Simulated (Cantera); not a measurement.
Cantera with NASA thermochemical tables; ideal gases at 1 bar, condensed phases pure. Values are per mole of reaction as written; species without (g) are pure solids or liquids, kept so even where they would boil at 1 bar.

Q: Between 300 and 1300 K, where is each reaction favourable under standard conditions?
- 9 CuF2(g) + 6 NO2(g) → 9 Cu + 6 NF3(g) + 4 O3(g)
- 3 Cu + 2 NO2(g) → N2O(g) + 3 CuO

A: 
- 9 CuF2(g) + 6 NO2(g) → 9 Cu + 6 NF3(g) + 4 O3(g): ΔG° is 2282 kJ at 300 K and 3226 kJ at 1300 K; it stays positive (K < 1). ΔH° is 2090 kJ and ΔS° -874 J/K at 1300 K.
- 3 Cu + 2 NO2(g) → N2O(g) + 3 CuO: ΔG° is -385 kJ at 300 K and -178 kJ at 1300 K; it stays negative (K > 1). ΔH° is -427 kJ and ΔS° -192 J/K at 1300 K.
